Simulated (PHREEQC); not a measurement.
Consider water at 25 °C with 64 mmol/kgw KOH, 0.046 mmol/kgw H2SiF6 and 0.37 mmol/kgw Na2HAsO4. Closed to the air; pH follows from the charge balance.

The numbers come from PHREEQC with the ion-association model, wateq4f.dat.

Each row changes one thing in this solution. Precipitation was switched off in this run.

| case | pH | ionic strength (mol/kgw) | NaF (mol/kgw) | H4SiO4 (mol/kgw) | SI of Quartz (SiO2) |
|---|---|---|---|---|---|
| as made | 12.70 | 0.0659 | 7.40e-8 | 3.01e-8 | -3.53 |
| KOH replaced by KHSO4 at the same molality | 1.59 | 0.120 | 2.17e-9 | 4.60e-5 | -0.34 |
| 0.068 mol/kgw NaHCO3 added | 10.90 | 0.165 | 4.37e-6 | 2.58e-6 | -1.59 |
| KOH left out | 6.65 | 0.000834 | 1.10e-7 | 4.60e-5 | -0.36 |
| H2SiF6 from 4.6e-05 to 4.14e-05 mol/kgw | 12.70 | 0.0658 | 6.66e-8 | 2.70e-8 | -3.58 |
| Na2HAsO4 replaced by Na2HPO4 at the same molality | 12.70 | 0.0658 | 7.40e-8 | 3.00e-8 | -3.53 |

Species that the database lacks are ignored. SiF6-2 is the database's only silicon fluoride.
